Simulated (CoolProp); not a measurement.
A single-stage vapour-compression cycle with the fluid: evaporating at 313.15 K (dew point), condensing at 359.15 K (bubble point), superheat 2 K, subcooling 0 K, compressor efficiency 0.9, no pressure losses. The same conditions are run with several fluids, on thermodynamics alone (safety and materials aside).

Values from CoolProp's reference Helmholtz-energy equation of state of each fluid (R114: Platzer 1990; isobutene: Lemmon 2005; tetrahydrofuran: Fiedler 2023; n-perfluorobutane: Gao 2022; cyclopentane: Gedanitz 2015; R1234yf: Lemmon 2022). The equations of Platzer and Polt are older, rougher fits.

Q: Rank R114, isobutene, tetrahydrofuran, n-perfluorobutane, cyclopentane, R1234yf by cooling COP, highest first.

A: tetrahydrofuran (5.40), cyclopentane (5.24), isobutene (4.55), R114 (4.36), R1234yf (3.01), n-perfluorobutane (2.64)

| fluid | pressure ratio | discharge temperature (K) | refrigerating effect (kJ/kg) | volumetric capacity (kJ/m³) |
|---|---|---|---|---|
| R114 | 3.14 | 359.2 | 74.3 | 1810 |
| isobutene | 2.96 | 359.1 | 224 | 2540 |
| tetrahydrofuran | 4.63 | 370.3 | 351 | 395 |
| n-perfluorobutane | 3.13 | 359.2 | 26.8 | 1180 |
| cyclopentane | 3.99 | 362.0 | 306 | 623 |
| R1234yf | 2.79 | 363.6 | 56.5 | 3210 |

The compression ends wet for: R114; isobutene; n-perfluorobutane.
